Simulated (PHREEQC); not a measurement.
Predominance of Pb at 25 °C: total Pb 6e-08 mol/kgw, in an inert sodium salt; pH is set by adding NaOH or an inert acid, and the ionic strength runs from 0.010 to 0.54 mol/kgw over the map. No CO2 enters from the air. The second axis is log10 of total S(6) in mol/kgw; Pb is present as Pb, under 0.21 atm of O2. The run lets Litharge, Anglesite, Larnakite precipitate or redissolve, and no other solid.  Each point names the form that holds most of the Pb.

Model: ion-association model, wateq4f.dat, run in PHREEQC.

Which form predominates at each of these points? (1) pH 3.67, log total S(6) -0.9; (2) pH 9, log total S(6) -2.4; (3) pH 4.33, log total S(6) -4.9; (4) pH 9, log total S(6) -4.4; (5) pH 2.33, log total S(6) -3.9; (6) pH 3, log total S(6) -1.4.

(1) PbSO4 (aq); (2) PbOH+; (3) Pb+2; (4) PbOH+; (5) Pb+2; (6) PbSO4 (aq).

Phases and species missing from the database can't appear, and slow reactions may keep a real system off this map.
